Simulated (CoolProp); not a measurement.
The fluid at 384.75 K and 0.114 MPa expands adiabatically to 0.0149 MPa with isentropic efficiency 0.8. The same conditions are run with several fluids, on thermodynamics alone (safety and materials aside).

The numbers come from the reference Helmholtz-energy equation of state of each fluid (methanol: de Reuck 1993; ammonia: Gao 2020; CF4 (R14): Platzer 1990; ethylene: Smukala 2000; 1-butene: Lemmon 2005) in CoolProp. The equations of Platzer and Polt are older, rougher fits.

Task: Rank methanol, ammonia, CF4 (R14), ethylene, 1-butene by work (kJ/kg), highest first.

Result: ammonia (244), ethylene (156), methanol (136), 1-butene (84.7), CF4 (R14) (52.3)

| fluid | final temperature (K) | final density (kg/m³) |
|---|---|---|
| methanol | 296.9 | 0.198 |
| ammonia | 269.9 | 0.113 |
| CF4 (R14) | 316.2 | 0.499 |
| ethylene | 290.8 | 0.173 |
| 1-butene | 335.5 | 0.300 |
